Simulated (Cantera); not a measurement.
Cantera with NASA thermochemical tables; ideal gases at 1 bar, condensed phases pure. Values are per mole of reaction as written; species without (g) are pure solids or liquids, kept so even where they would boil at 1 bar.

2 Ti2O3 + 3 TiCl4(g) ⇌ Ti + 6 TiOCl2(g)

| T (K) | ΔH° (kJ) | ΔS° (J/K) | ΔG° (kJ) | log10 K |
|---|---|---|---|---|
| 300 | 2057.8 | 736.8 | 1836.7 | -319.79 |
| 373 | 2055.5 | 730.1 | 1783.2 | -249.71 |
| 383 | 2055.0 | 728.9 | 1775.9 | -242.19 |
| 393 | 2054.5 | 727.6 | 1768.6 | -235.06 |
| 403 | ? | ? | ? | ? |
| 413 | 2053.4 | 724.7 | 1754.0 | -221.84 |
| 423 | 2052.7 | 723.2 | 1746.8 | -215.70 |
| 433 | ? | ? | ? | ? |
| 443 | 2051.2 | 719.7 | 1732.4 | -204.26 |
| 453 | 2050.4 | 717.9 | 1725.2 | -198.93 |
| 463 | ? | ? | ? | ? |

Question: Fill in the missing entries.

Answer: 
- 403, ΔH° (kJ): 2054.0
- 403, ΔS° (J/K): 726.2
- 403, ΔG° (kJ): 1761.3
- 403, log10 K: -228.29
- 433, ΔH° (kJ): 2052.0
- 433, ΔS° (J/K): 721.5
- 433, ΔG° (kJ): 1739.6
- 433, log10 K: -209.85
- 463, ΔH° (kJ): 2049.5
- 463, ΔS° (J/K): 715.9
- 463, ΔG° (kJ): 1718.0
- 463, log10 K: -193.82
